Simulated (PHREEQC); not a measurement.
Part of a PHREEQC output (ion-association model, phreeqc.dat) (species under 1e-09 mol/kgw left out):

```
Initial solution 1.

-----------------------------Solution composition------------------------------

	Elements           Molality       Moles

	C(4)              3.384e-03   3.384e-03  Equilibrium with CO2(g)
	Cl                1.500e-03   1.500e-03
	Li                3.400e-04   3.400e-04
	Na                8.600e-03   8.600e-03
	S(6)              8.600e-03   8.600e-03
	Tma               1.500e-03   1.500e-03

----------------------------Description of solution----------------------------

                                       pH  =   2.268      Charge balance
                                       pe  =   4.000
    Specific Conductance (µS/cm,  25°C)  = 3352
                        Density (g/cm³)  =   0.99807
                               Volume (L)  =   1.00328
                        Activity of water  =   0.999
                 Ionic strength (mol/kgw)  =   2.267e-02
                       Mass of water (kg)  =   1.000e+00
                 Total alkalinity (eq/kg)  =  -8.260e-03
                       Total CO2 (mol/kg)  =   3.384e-03
                       Temperature (°C)  =  25.00
                  Electrical balance (eq)  =   6.852e-17
 Percent error, 100*(Cat-|An|)/(Cat+|An|)  =   0.00
                               Iterations  =  10
                                  Total H  = 1.110207e+02
                                  Total O  = 5.554738e+01

----------------------------Distribution of species----------------------------

                                               Log       Log       Log    mole V
   Species          Molality    Activity  Molality  Activity     Gamma  cm³/mol

   H+              6.101e-03   5.398e-03    -2.215    -2.268    -0.053      0.00
   H2O             5.551e+01   9.995e-01     1.744    -0.000     0.000     18.07
C(4)          3.384e-03
   CO2             3.383e-03   3.401e-03    -2.471    -2.468     0.002     34.43
   HCO3-           3.220e-07   2.801e-07    -6.492    -6.553    -0.061     24.85
   (CO2)2          2.112e-07   2.123e-07    -6.675    -6.673     0.002     68.87
   NaHCO3          1.148e-09   1.154e-09    -8.940    -8.938     0.002      1.80
Cl            1.500e-03
   Cl-             1.500e-03   1.292e-03    -2.824    -2.889    -0.065     18.19
Li            3.400e-04
   Li+             3.348e-04   2.921e-04    -3.475    -3.534    -0.059     -1.30
   LiSO4-          5.227e-06   4.536e-06    -5.282    -5.343    -0.062     (0)
Na            8.600e-03
   Na+             8.450e-03   7.325e-03    -2.073    -2.135    -0.062     -1.31
   NaSO4-          1.502e-04   1.306e-04    -3.823    -3.884    -0.061     14.78
   NaHCO3          1.148e-09   1.154e-09    -8.940    -8.938     0.002      1.80
S(6)          8.600e-03
   SO4-2           6.285e-03   3.557e-03    -2.202    -2.449    -0.247     14.96
   HSO4-           2.160e-03   1.867e-03    -2.666    -2.729    -0.063     40.39
   NaSO4-          1.502e-04   1.306e-04    -3.823    -3.884    -0.061     14.78
   LiSO4-          5.227e-06   4.536e-06    -5.282    -5.343    -0.062     (0)
Tma           1.500e-03
   Tma+            1.500e-03   1.294e-03    -2.824    -2.888    -0.064     (0)

------------------------------Saturation indices-------------------------------

  Phase               SI** log IAP   log K(298 K,   1 atm)

  CO2(g)           -1.00     -2.47   -1.47  CO2	 Pressure   0.1 atm, phi 0.999
  H2(g)           -12.58    -15.69   -3.10  H2
  H2O(g)           -1.50     -0.00    1.50  H2O
  Halite           -6.59     -5.02    1.57  NaCl
  O2(g)           -58.12    -61.01   -2.89  O2

**For a gas, SI = log10(fugacity). Fugacity = pressure * phi / 1 atm.
  For ideal gases, phi = 1.
```

What share of the S does its main species hold, and what mean charge does dissolved S carry?

SO4-2 holds 73 % of the S; over all its species the charge per S is -1.73.

No solid was allowed to form. Species that the database lacks are ignored. (CH3)4N+ isn't in the database: it is added as a free cation with an ion size of 4 Å. Rows of some solids may be left out of the saturation table. The pe isn't typed and stays at its default of 4, so the indices of metals, sulfur and redox gases mean little. The printed conductance leaves out ions that have no diffusion coefficient in the database.
